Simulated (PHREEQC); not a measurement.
PHREEQC input (ion-association model, wateq4f.dat):

```
SOLUTION_MASTER_SPECIES
  Tma  Tma+  0  Tma  74.145  # tetramethylammonium, taken as a free cation
SOLUTION_SPECIES
  Tma+ = Tma+
    -log_k 0
    -gamma 4.0 0
  PO4-3 + 3H+ = H3PO4  # constants of phreeqc.dat
    -log_k 21.721
    -delta_h -10.1 kJ
SOLUTION 1
  temp 25
  units mol/kgw
  pH 7 charge
  Tma 0.0044
  B 0.017
SOLUTION 2
  temp 25
  units mol/kgw
  pH 7 charge
  F 0.0245
  Si 0.0025
  P 0.0014
  Cl 0.41
END
SELECTED_OUTPUT 1
  -reset false
  -pH true
  -pe true
  -ionic_strength true
  -water true
  -totals B Cl F P Si Tma
  -molalities H+ H3BO3 Cl- F- PO4-3 H4SiO4 H3SiO4- H2SiO4-2 HPO4-2 H2PO4-
    H2BO3- O2 OH- BF(OH)3- BF2(OH)2- BF3OH- BF4- SiF6-2 HF HF2-
    H2F2 Tma+ H3PO4
  -equilibrium_phases SiO2(a)
PRINT
  -reset false
MIX 1
  1 1
  2 0
EQUILIBRIUM_PHASES 1
  SiO2(a) 0 0
  O2(g) -0.68 10
END
# ... the last block is repeated for the other 20 points of share of solution B
```

Selected output (columns that matter, 13 of 21 rows; share of solution B added in front):

```
share of solution B	pH	mu	B	Cl	F	P	Si	Tma	m_H+	m_H3BO3	m_Cl-	m_H4SiO4	m_H2PO4-	m_H2BO3-
0	8.7498	0.0044	0.017	0	0	0	0	0.0044	1.899e-09	0.012606	0	0	0	0.004394
0.1	1.4927	0.041291	0.0153	0.041	0.00245	0.00014	0.00025	0.00396	0.03733	0.015082	0.041	0.00024877	2.8366e-05	3.3427e-10
0.15	1.308	0.061975	0.01445	0.0615	0.003675	0.00021	0.000375	0.00374	0.05823	0.014058	0.0615	0.0003701	3.0743e-05	2.1258e-10
0.25	1.0837	0.10341	0.01275	0.1025	0.006125	0.00035	0.000625	0.0033	0.10009	0.011982	0.1025	0.00059912	3.3908e-05	1.1544e-10
0.35	0.93911	0.14492	0.01105	0.1435	0.008575	0.00049	0.000875	0.00286	0.14199	0.009923	0.1435	0.00079876	3.6173e-05	7.2137e-11
0.4	0.88218	0.1657	0.0102	0.164	0.0097999	0.00056	0.00099999	0.00264	0.16295	0.0089124	0.164	0.00088273	3.7128e-05	5.8122e-11
0.5	0.78745	0.20734	0.0084999	0.205	0.01225	0.00069999	0.00125	0.0022	0.2049	0.0069529	0.205	0.0010078	3.8813e-05	3.7965e-11
0.6	0.71035	0.24908	0.0067999	0.24599	0.0147	0.00083998	0.0015	0.00176	0.24688	0.0051076	0.24599	0.0010595	4.0289e-05	2.4211e-11
0.65	0.67655	0.26999	0.0059499	0.26649	0.015925	0.00090998	0.001625	0.00154	0.26788	0.0042405	0.26649	0.0010514	4.0971e-05	1.8911e-11
0.75	0.61621	0.31193	0.0042499	0.30749	0.018375	0.00105	0.001875	0.0011	0.30991	0.0026467	0.30749	0.00095453	4.2251e-05	1.0602e-11
0.85	0.56351	0.354	0.0025499	0.34849	0.020824	0.00119	0.0021249	0.00065998	0.35194	0.001292	0.34849	0.00073414	4.3444e-05	4.7208e-12
0.9	0.53949	0.37506	0.0017	0.36899	0.02205	0.00126	0.0022499	0.00043999	0.37294	0.00073483	0.36899	0.0005739	4.4018e-05	2.5764e-12
1	0.49548	0.41701	0	0.41	0.0245	0.0014	0.0025	0	0.4147	0	0.41	0.0001919	4.5143e-05	0
```

Species that the database lacks are ignored. (CH3)4N+ isn't in the database: it is added as a free cation with an ion size of 4 Å. H3PO4, which wateq4f.dat lacks, is added to it with the constant of phreeqc.dat. SiF6-2 is the database's only silicon fluoride. Real BF4- forms and hydrolyses slowly; the run takes it at equilibrium.
